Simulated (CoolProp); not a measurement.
A single-stage vapour-compression cycle with R1123: evaporating at 231.15 K (dew point), condensing at 265.15 K (bubble point), superheat 8 K, subcooling 0 K, compressor efficiency 0.85, no pressure losses. Each further row changes one setting.

Computed with CoolProp (reference Helmholtz-energy equation of state, Akasaka 2020).

```tsv
case	cooling COP	pressure ratio	discharge temperature (K)	refrigerating effect (kJ/kg)	volumetric capacity (kJ/m³)
as stated	4.85	3.43	291.7	171	1860
evaporating temperature 236.15 K	___	2.79	___	___	___
condensing temperature 260.15 K	5.85	___	___	178	1940
subcooling 5 K	5.05	3.43	291.7	178	1940
superheat 18 K	4.83	3.43	___	178	1850
compressor efficiency 0.75	___	3.43	296.7	171	1860
```

**Question.** What belongs in the gaps?

**Answer.** 
- evaporating temperature 236.15 K, cooling COP: 5.94
- evaporating temperature 236.15 K, discharge temperature (K): 288.4
- evaporating temperature 236.15 K, refrigerating effect (kJ/kg): 173
- evaporating temperature 236.15 K, volumetric capacity (kJ/m³): 2300
- condensing temperature 260.15 K, pressure ratio: 2.92
- condensing temperature 260.15 K, discharge temperature (K): 284.6
- superheat 18 K, discharge temperature (K): 302.1
- compressor efficiency 0.75, cooling COP: 4.28
